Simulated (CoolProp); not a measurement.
The fluid at 293.15 K and 0.0902 MPa expands adiabatically to 0.0194 MPa with isentropic efficiency 1. The same conditions are run with several fluids, on thermodynamics alone (safety and materials aside).

Values from CoolProp's reference Helmholtz-energy equation of state of each fluid (fluoroethane (R161): Wu 2012; c-C4F8 (RC318): Platzer 1990; CHF3 (R23): Penoncello 2003; R407C: Lemmon 2003; R410A: Lemmon 2003). The equations of Platzer and Polt are older, rougher fits. Blends and air are pseudo-pure fits.

Question: Rank fluoroethane (R161), c-C4F8 (RC318), CHF3 (R23), R407C, R410A by work (kJ/kg), highest first.

Answer: fluoroethane (R161) (68.8), CHF3 (R23) (46.7), R410A (45.6), R407C (39.1), c-C4F8 (RC318) (17.6)

| fluid | final temperature (K) | final density (kg/m³) |
|---|---|---|
| fluoroethane (R161) | 231.1 | 0.489 |
| c-C4F8 (RC318) | 268.6 | 1.75 |
| CHF3 (R23) | 222.8 | 0.736 |
| R407C | 241.0 | 0.841 |
| R410A | 231.4 | 0.737 |
